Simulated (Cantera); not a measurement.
Feed: 1 mol Si, 11 mol HBr, held at 100000 Pa.

Method: chemical equilibrium by Gibbs-energy minimisation in Cantera with the NASA 1993 tables (ideal gas, pure condensed phases). Candidate condensed phases: Br2, Si; 19 gas species. The tables' values for SiBr3 are old estimates; treat these amounts as uncertain. Kinetics and transport are ignored. All values below are at 1400 °C.

Base state: HBr 0.730, H2 0.162, SiBr4 0.0543, SiBr2 0.0285, SiBr3 0.0118, Br 0.0115, SiHBr3 0.00138, Br2 0.000284 (mole fractions); condensed: gas only.

Q: What changes in the equilibrium state with this change: pressure from 100000 Pa to 1200 Pa?

A: 
```tsv
species	before	after
HBr	0.730	0.668
H2	0.162	0.142
Br	0.0115	0.103
SiBr2	0.0285	0.0811
SiBr4	0.0543	0.00178
SiBr3	0.0118	0.00360
SiH2Br2	1.69e-5	5.05e-7
SiHBr3	0.00138	4.32e-5
SiBr	1.59e-6	4.22e-5
H	4.59e-5	0.000391
Br2	0.000284	0.000272
```
The tables' values for SiBr3, SiBr are old estimates; treat these amounts as uncertain.
